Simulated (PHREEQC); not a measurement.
Part of a PHREEQC output (ion-association model, phreeqc.dat) (species under 1e-09 mol/kgw left out):

```
Initial solution 1.

-----------------------------Solution composition------------------------------

	Elements           Molality       Moles

	C(4)              7.700e-02   7.700e-02
	K                 1.340e-01   1.340e-01
	N(5)              6.700e-03   6.700e-03
	Na                6.700e-03   6.700e-03

----------------------------Description of solution----------------------------

                                       pH  =  10.247      Charge balance
                                       pe  =   4.000
    Specific Conductance (µS/cm,  25°C)  = 14211
                        Density (g/cm³)  =   1.01874
                               Volume (L)  =   0.99187
                        Activity of water  =   0.996
                 Ionic strength (mol/kgw)  =   1.942e-01
                       Mass of water (kg)  =   1.000e+00
                 Total alkalinity (eq/kg)  =   1.340e-01
                       Total CO2 (mol/kg)  =   7.700e-02
                       Temperature (°C)  =  25.00
                           Pressure (atm)  = 300.00
                  Electrical balance (eq)  =  -7.842e-15
 Percent error, 100*(Cat-|An|)/(Cat+|An|)  =  -0.00
                               Iterations  =   8
                                  Total H  = 1.110331e+02
                                  Total O  = 5.575764e+01

----------------------------Distribution of species----------------------------

                                               Log       Log       Log    mole V
   Species          Molality    Activity  Molality  Activity     Gamma  cm³/mol

   OH-             3.203e-04   2.283e-04    -3.494    -3.642    -0.147     -2.51
   H2O             5.551e+01   9.962e-01     1.744    -0.002     0.000     17.83
C(4)          7.700e-02
   CO3-2           5.510e-02   1.753e-02    -1.259    -1.756    -0.498     -1.20
   HCO3-           2.028e-02   1.523e-02    -1.693    -1.817    -0.124     25.76
   NaCO3-          1.577e-03   1.184e-03    -2.802    -2.927    -0.125      3.02
   NaHCO3          4.193e-05   4.384e-05    -4.378    -4.358     0.019      1.80
   CO2             1.349e-06   1.410e-06    -5.870    -5.851     0.019     34.29
K             1.340e-01
   K+              1.340e-01   9.615e-02    -0.873    -1.017    -0.144     10.23
N(5)          6.700e-03
   NO3-            6.700e-03   4.694e-03    -2.174    -2.328    -0.154     29.52
Na            6.700e-03
   Na+             5.081e-03   3.824e-03    -2.294    -2.417    -0.123     -0.07
   NaCO3-          1.577e-03   1.184e-03    -2.802    -2.927    -0.125      3.02
   NaHCO3          4.193e-05   4.384e-05    -4.378    -4.358     0.019      1.80

------------------------------Saturation indices-------------------------------

  Phase               SI** log IAP   log K(298 K, 300 atm)

  CO2(g)           -4.20     -5.85   -1.65  CO2
  H2(g)           -28.54    -31.79   -3.25  H2
  H2O(g)           -1.41     -0.00    1.41  H2O
  O2(g)           -26.01    -29.07   -3.05  O2

**For a gas, SI = log10(fugacity). Fugacity = pressure * phi / 1 atm.
  For ideal gases, phi = 1.
```

Question: What share of the C does its main species hold, and what mean charge does dissolved C carry?

Answer: CO3-2 holds 72 % of the C; over all its species the charge per C is -1.72.

No solid was allowed to form. Under pressure, the constants of complexes without a molar volume in the database are unreliable. Rows of some solids may be left out of the saturation table. The pe isn't typed and stays at its default of 4, so the indices of metals, sulfur and redox gases mean little. Solids without a molar volume get a wrong pressure term in the table.
